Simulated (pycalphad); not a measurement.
Source of the numbers: pycalphad with the COST 507 light-alloy database (1999); pressure 1 atm. The data set is of 1999 and partly superseded. Phase fractions are per mole of atoms.

Q: Give the equilibrium state of Mg-2.41Cu-1.75Si (at.%) at 337 °C.

A: hcp, fraction 0.875, with 0.01 Cu, <0.01 Si at.%; CUMG2, fraction 0.072, with 33.3 Cu, no Si at.%; MG2SI, fraction 0.052, with no Cu, 33.3 Si at.%.

Q: Give the equilibrium state of Mg-2.41Cu-1.75Si (at.%) at 497 °C.

A: hcp, fraction 0.796, with 0.04 Cu, <0.01 Si at.%; liquid, fraction 0.159, with 15.0 Cu, 1.5 Si at.%; MG2SI, fraction 0.045, with no Cu, 33.3 Si at.%.

Database names, with the compositions (at.%) that they take in these runs: MG2SI: Mg 67 Si 33; CUMG2: Mg 67 Cu 33. An entry "none" or "no" means that the model of the phase leaves that element out.
